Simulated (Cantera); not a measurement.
A closed system holds: 1 mol C₃H₈, 0.069 mol NH₃, 10 mol H₂, at 1200000 Pa.

Equilibrium computed with Cantera from the NASA thermochemical tables; the gas is ideal and each condensed phase is pure. Candidate condensed phases: C, C₆H₆, C₇H₈, C₈H₁₈; 92 gas species. The numbers say what is thermodynamically allowed, not how fast it happens. All values below are at 2277 °C.

Base state: H₂ 0.972, C₂H₂ (acetylene) 0.0129, H 0.00888, HCN 0.00252, CH₄ 0.00157, N₂ 0.00102, HNC 0.000312, CH₃ 0.000255 (mole fractions); condensed: C(graphite).

### Question
What changes in the equilibrium state with this change: H₂ from 10 to 3.2 mol?

### Answer
```csv
species,before,after
H₂,0.972,0.969
C₂H₂ (acetylene),0.0129,0.0129
H,0.00888,0.00887
N₂,0.00102,0.00248
HCN,0.00252,0.00392
HNC,0.000312,0.000486
C₂H₄,9.22e-5,9.16e-5
CH₄,0.00157,0.00156
CH₃,0.000255,0.000254
C₄H₂,7.11e-5,7.09e-5
"C(graphite), mol",2.56,2.76
```

### Question
What changes in the equilibrium state with this change: C₃H₈ replaced by CO?

### Answer
```csv
species,before,after
H₂,0.972,0.899
CO,0,0.0890
H,0.00888,0.00854
C₂H₂ (acetylene),0.0129,3.35e-5
H₂O,0,0.000390
C₄H₂,7.11e-5,<1e-9
C₂H₄,9.22e-5,2.21e-7
"C(graphite), mol",2.56,0
```
Further candidate phases: H₂O.
